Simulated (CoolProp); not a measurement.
R1234ze(E) at 399.15 K and 0.396 MPa flows at 4.1 m/s in a round tube of 12.7 mm bore and 1.5 µm roughness, fully developed (64/Re and Nu = 3.66 if laminar; Colebrook and Gnielinski if turbulent). Each further row changes one setting.

Model: reference Helmholtz-energy equation of state, Thol 2016, in CoolProp.

```tsv
case	Reynolds number	Darcy friction factor	pressure drop (Pa/m)	heat-transfer coefficient (W/(m² K))	mass flow (kg/h)
as stated	44400	(withheld)	(withheld)	180	26.3
velocity 8.2 m/s	88900	(withheld)	709	(withheld)	52.7
diameter 25.4 mm	88900	(withheld)	(withheld)	155	105
```

**Question.** Complete the blanks.

**Answer.** 
- as stated, Darcy friction factor: 0.0218
- as stated, pressure drop (Pa/m): 204
- velocity 8.2 m/s, Darcy friction factor: 0.0190
- velocity 8.2 m/s, heat-transfer coefficient (W/(m² K)): 314
- diameter 25.4 mm, Darcy friction factor: 0.0187
- diameter 25.4 mm, pressure drop (Pa/m): 87.3

Viscosity comes from a separate model (Bell 2016), an estimate that may be off by 10 % or more. Thermal conductivity comes from a separate model (Perkins 2011).
